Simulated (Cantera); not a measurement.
# SiO2 + C + H2 (carbothermic reduction)

Input: 1 mol SiO2, 1 mol C, a varied amount of H2, at 63.8 Torr.

Method: chemical equilibrium by Gibbs-energy minimisation in Cantera with the NASA 1993 tables (ideal gas, pure condensed phases). Candidate condensed phases: C, C6H6, C7H8, C8H18, H2O, Si, SiC, SiO2; 123 gas species. Mutual solubility and eutectic melting of coexisting phases are not modelled. The tables hold silica as quartz up to 1696 K and as liquid above; real silica turns to tridymite and cristobalite and melts near 1996 K. The numbers say what is thermodynamically allowed, not how fast it happens.

Stable condensed phases:

```
T in K \ n(H2) in mol
         2.3 4.2 6.1   8 9.9  12  14  16  17  19
   1623    A   A   A   A   A   A   A   A   A   A
   1573    A   A   A   A   A   A   A   A   A   A
   1523    A   A   A   A   A   A   A   A   A   A
   1473    B   A   A   A   A   A   A   A   A   A
   1423    B   B   B   B   A   A   A   A   A   A
   1373    B   B   B   B   B   B   B   B   B   B
   1323    B   B   B   B   B   B   B   B   B   B
   1273    B   B   B   B   B   B   B   B   B   B
   1223    B   B   B   B   B   B   B   B   B   B
   1173    B   B   B   B   B   B   B   B   B   B
   1123    C   B   B   B   B   B   B   B   B   B
```

A: SiC + SiO2; B: C + SiC + SiO2; C: C + SiO2.
